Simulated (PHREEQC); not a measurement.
**Alkaline etch or developer with leach liquor**

Solution A (38 mmol/kgw KOH, 0.97 mmol/kgw H4SiO4 and 0.7 mmol/kgw Na2CO3) is mixed with solution B (13 mmol/kgw H2SO4, 3.4 mmol/kgw MnSO4 and 0.79 mmol/kgw MgSO4) at 25 °C; shares are by mass of water, 1 kg in all. No oxygen is let in. No CO2 enters from the air. The run lets Brucite, Rhodochrosite, Pyrochroite, Hydromagnesite, SiO2(a), Mirabilite, Epsomite, Nahcolite, Natron precipitate or redissolve, and no other solid.

All values are PHREEQC results (ion-association model, wateq4f.dat), not measurements.

```tsv
share of solution B	pH	Pyrochroite (mol)	Brucite (mol)	Rhodochrosite (mol)	Mn in solution (mol/kgw)	CO3-2 (mol/kgw)
0	12.48	0	0	0	0	0.000688
0.1	12.39	0.000340	7.89e-5	0	1.00e-7	0.000619
0.2	12.28	0.000680	0.000158	0	9.26e-8	0.000550
0.25	12.20	0.000850	0.000197	0	9.20e-8	0.000516
0.35	12.00	0.00119	0.000276	0	1.10e-7	0.000445
0.45	11.62	0.00153	0.000354	0	2.97e-7	0.000370
0.55	9.60	0.00128	0	0.000314	0.000276	1.34e-7
0.65	2.73	0	0	0	0.00221	0
0.75	2.24	0	0	0	0.00255	0
0.8	2.11	0	0	0	0.00272	0
0.9	1.93	0	0	0	0.00306	0
1	1.80	0	0	0	0.00340	0
```

Brucite from share of solution B = 0.05 (pH 12.44), last present at share of solution B = 0.5; Pyrochroite from share of solution B = 0.05 (pH 12.44), last present at share of solution B = 0.55; Rhodochrosite from share of solution B = 0.5 (pH 11.16), last present at share of solution B = 0.6.

Species that the database lacks are ignored.
